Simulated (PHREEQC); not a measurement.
Part of a PHREEQC output (ion-association model, phreeqc.dat) (species under 1e-09 mol/kgw left out):

```
Initial solution 1.

-----------------------------Solution composition------------------------------

	Elements           Molality       Moles

	Cl                2.900e-03   2.900e-03
	Cu(2)             1.900e-03   1.900e-03
	K                 1.100e-03   1.100e-03
	S(6)              1.900e-03   1.900e-03

----------------------------Description of solution----------------------------

                                       pH  =   2.824      Charge balance
                                       pe  =   4.000
    Specific Conductance (µS/cm,  25°C)  = 1192
                        Density (g/cm³)  =   0.99744
                               Volume (L)  =   1.00302
                        Activity of water  =   1.000
                 Ionic strength (mol/kgw)  =   9.205e-03
                       Mass of water (kg)  =   1.000e+00
                 Total alkalinity (eq/kg)  =  -1.800e-03
                       Temperature (°C)  =  25.00
                  Electrical balance (eq)  =   1.538e-14
 Percent error, 100*(Cat-|An|)/(Cat+|An|)  =   0.00
                               Iterations  =   8
                                  Total H  = 1.110142e+02
                                  Total O  = 5.551382e+01

----------------------------Distribution of species----------------------------

                                               Log       Log       Log    mole V
   Species          Molality    Activity  Molality  Activity     Gamma  cm³/mol

   H+              1.637e-03   1.499e-03    -2.786    -2.824    -0.038      0.00
   H2O             5.551e+01   9.998e-01     1.744    -0.000     0.000     18.07
Cl            2.900e-03
   Cl-             2.891e-03   2.614e-03    -2.539    -2.583    -0.044     18.13
   CuCl+           8.822e-06   7.982e-06    -5.054    -5.098    -0.043      0.69
   CuCl2           1.118e-08   1.120e-08    -7.952    -7.951     0.001     31.02
Cu(2)         1.900e-03
   Cu+2            1.657e-03   1.134e-03    -2.781    -2.945    -0.165    -26.41
   CuSO4           2.340e-04   2.344e-04    -3.631    -3.630     0.001     13.09
   CuCl+           8.822e-06   7.982e-06    -5.054    -5.098    -0.043      0.69
   CuCl2           1.118e-08   1.120e-08    -7.952    -7.951     0.001     31.02
   CuOH+           8.360e-09   7.564e-09    -8.078    -8.121    -0.043     (0)
K             1.100e-03
   K+              1.092e-03   9.872e-04    -2.962    -3.006    -0.044      9.06
   KSO4-           7.731e-06   7.021e-06    -5.112    -5.154    -0.042     34.17
S(6)          1.900e-03
   SO4-2           1.495e-03   1.012e-03    -2.825    -2.995    -0.169     14.76
   CuSO4           2.340e-04   2.344e-04    -3.631    -3.630     0.001     13.09
   HSO4-           1.630e-04   1.476e-04    -3.788    -3.831    -0.043     40.34
   KSO4-           7.731e-06   7.021e-06    -5.112    -5.154    -0.042     34.17

------------------------------Saturation indices-------------------------------

  Phase               SI** log IAP   log K(298 K,   1 atm)

  H2(g)           -13.70    -16.80   -3.10  H2
  H2O(g)           -1.50     -0.00    1.50  H2O
  O2(g)           -55.89    -58.78   -2.89  O2
  Sylvite          -6.49     -5.59    0.90  KCl

**For a gas, SI = log10(fugacity). Fugacity = pressure * phi / 1 atm.
  For ideal gases, phi = 1.
```

Q: What share of the Cu does its main species hold, and what mean charge does dissolved Cu carry?

A: Cu+2 holds 87 % of the Cu; over all its species the charge per Cu is 1.75.

Precipitation was switched off in this run. Rows of some solids may be left out of the saturation table. The pe isn't typed and stays at its default of 4, so the indices of metals, sulfur and redox gases mean little.
